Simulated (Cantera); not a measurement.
An adiabatic, constant-pressure homogeneous reactor starts with 5.55 % C₂H₄, 18.5 % O₂, 76.0 % N₂, at 1050 K and 1.00 atm.

Cantera simulation using GRI-Mech 3.0 (53 species, 325 reactions); the numbers are that mechanism's predictions, not measurements. GRI-Mech 3.0 was tuned for natural gas; its chemistry of ethylene as a main component is partial and can be far from experiment.

Problem. Predict: time of steepest temperature rise; temperature at 4.00 s; equilibrium temperature; x(O₂) at 4.00 s; x(NO) at 4.00 s; x(OH) at 4.00 s; x(N₂O) at 4.00 s; x(HCO) at 4.00 s.

Solution. 
```json
{
 "time_of_steepest_temperature_rise": "39.1 ms",
 "temperature at 4.00 s": "2570 K",
 "equilibrium_temperature": "2570 K",
 "x(O₂) at 4.00 s": "0.0258 (gas-phase equilibrium 0.0258)",
 "x(NO) at 4.00 s": "0.00883 (gas-phase equilibrium 0.00883)",
 "x(OH) at 4.00 s": "0.0104 (gas-phase equilibrium 0.0104)",
 "x(N₂O) at 4.00 s": "4.78e-7 (gas-phase equilibrium 4.78e-7)",
 "x(HCO) at 4.00 s": "8.41e-9 (gas-phase equilibrium 8.41e-9)"
}
```
